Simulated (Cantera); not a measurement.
Cantera run, input and output.

```python
import numpy as np
import cantera as ct

gas = ct.Solution("gri30.yaml")
gas.TPX = 1348, 330000, {'CH3OH': 0.0022, 'O2': 0.029, 'N2': 1, 'H2O': 0.01}
reactor = ct.IdealGasConstPressureReactor(gas, energy="off", clone=False)
net = ct.ReactorNet([reactor])
net.rtol, net.atol = 1e-08, 1e-18
show = ['CH3OH', 'O2', 'O', 'H2O2', 'NO', 'CH2O']
times = np.geomspace(0.0007, 90, 10)

steps = ct.SolutionArray(gas, extra=["t"])
rows = []
print(f"{'t/s':>10s}{'T/K':>9s}{'P/Pa':>11s}" + "".join(f"{s:>11s}" for s in show))
for t in times:
    while net.time < t:
        t_next = net.step()
        steps.append(gas.state, t=t_next)
    rows.append([np.interp(t, steps.t, y) for y in (steps.T, steps.P, *steps(*show).X.T)])
    print(f"{t:10.3e}{rows[-1][0]:9.1f}{rows[-1][1]:11.4g}" + "".join(f"{x:11.3e}" for x in rows[-1][2:]))
rate = np.gradient(steps.T, steps.t)
print("integrator steps:", len(steps.t))
if steps.T.max() > steps.T[0] + 200:
    print(f"time of steepest temperature rise: {steps.t[rate.argmax()]:.4e} s")
gas.TPX = 1348, 330000, {'CH3OH': 0.0022, 'O2': 0.029, 'N2': 1, 'H2O': 0.01}
gas.equilibrate("TP")
print(f"equilibrium (TP): T = {gas.T:.1f} K  " + "  ".join(f"{s} {gas[s].X[0]:.3e}" for s in show))
```

Result:

```
       t/s      T/K       P/Pa      CH3OH         O2          O       H2O2         NO       CH2O
 7.000e-04   1348.0    3.3e+05  1.350e-03  2.741e-02  1.272e-06  1.303e-05  4.887e-12  5.027e-04
 2.587e-03   1348.0    3.3e+05  1.739e-15  2.494e-02  2.215e-05  9.231e-08  2.328e-08  3.759e-14
 9.560e-03   1348.0    3.3e+05 -5.290e-19  2.468e-02  2.465e-06  1.593e-08  3.694e-08  8.151e-17
 3.533e-02   1348.0    3.3e+05  1.985e-19  2.466e-02  2.422e-07  1.969e-09  4.281e-08 -3.053e-20
 1.306e-01   1348.0    3.3e+05 -5.828e-21  2.466e-02  4.905e-08  4.217e-10  4.466e-08  1.028e-20
 4.825e-01   1348.0    3.3e+05  1.427e-24  2.466e-02  3.568e-08  3.097e-10  4.514e-08  5.672e-23
 1.783e+00   1348.0    3.3e+05  1.347e-24  2.466e-02  3.550e-08  3.082e-10  4.568e-08  5.569e-23
 6.590e+00   1348.0    3.3e+05  1.140e-24  2.466e-02  3.550e-08  3.082e-10  4.765e-08  5.373e-23
 2.435e+01   1348.0    3.3e+05  7.010e-25  2.466e-02  3.550e-08  3.082e-10  5.490e-08  4.939e-23
 9.000e+01   1348.0    3.3e+05  1.668e-25  2.466e-02  3.550e-08  3.082e-10  8.171e-08  4.384e-23
integrator steps: 1784
equilibrium (TP): T = 1348.0 K  CH3OH 3.140e-33  O2 2.455e-02  O 3.543e-08  H2O2 3.075e-10  NO 2.029e-04  CH2O 4.227e-23
```

Cantera simulation using GRI-Mech 3.0 (53 species, 325 reactions); the numbers are that mechanism's predictions, not measurements. GRI-Mech 3.0 was tuned for natural gas; its chemistry of methanol as a main component is partial and can be far from experiment.
